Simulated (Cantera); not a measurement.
Charge: 1 mol SiC, 0.023 mol CO2, 710 mol N2, held at 1725 K and 100000 Pa.

Cantera equilibrium calculation (NASA polynomials, part measured and part estimated; ideal gas, pure solids and liquids). Candidate condensed phases: C, Si, SiC, SiO2, Si2N2O, Si3N4; 34 gas species. Mutual solubility and eutectic melting of coexisting phases are not modelled. Equilibrium is a limit: real reactors are often held back by kinetics, nucleation or transport.

Base state: N2 1.000, CO 6.45e-5 (mole fractions); condensed: SiC(s) + Si3N4(s).

Task: What changes in the equilibrium state with this change: CO2 from 0.023 to 2.5 mol?

Result: 
```csv
species,before,after
N2,1.000,0.995
CO,6.45e-5,0.00490
SiO,3.33e-7,0.000412
"SiC(s), mol",0.977,0
"Si3N4(s), mol",0.00754,0
"SiO2(condensed), mol",0,0.568
"Si2N2O(s), mol",0,0.0691
```
The tables hold silica as quartz up to 1696 K and as liquid above; real silica turns to tridymite and cristobalite and melts near 1996 K.
